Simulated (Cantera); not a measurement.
Feed: 1 mol TiN, 0.0094 mol C, 1.3 mol H2, held at 2175 °C and 293 Torr.

Method: chemical equilibrium by Gibbs-energy minimisation in Cantera with the NASA 1993 tables (ideal gas, pure condensed phases). Candidate condensed phases: C, C6H6, C7H8, C8H18, Ti, TiC, TiN; 93 gas species. Mutual solubility and eutectic melting of coexisting phases are not modelled. TiN, TiC: taken at fixed stoichiometry. Condensed phases not in the tables: solid solutions among these carbides, nitrides and lower oxides. Kinetics and transport are ignored.

Base state: H2 0.964, H 0.0313, N2 0.00376, Ti 0.000473, HCN 1.80e-5 (mole fractions); condensed: TiC(s) + TiN(s).

Task: What changes in the equilibrium state with this change: C from 0.0094 to 0.11 mol?

Result: 
```csv
species,before,after
H2,0.964,0.929
N2,0.00376,0.0398
H,0.0313,0.0307
Ti,0.000473,0.000145
HCN,1.80e-5,0.000187
HNC,1.98e-6,2.06e-5
"TiC(s), mol",0.00937,0.110
"TiN(s), mol",0.990,0.890
```
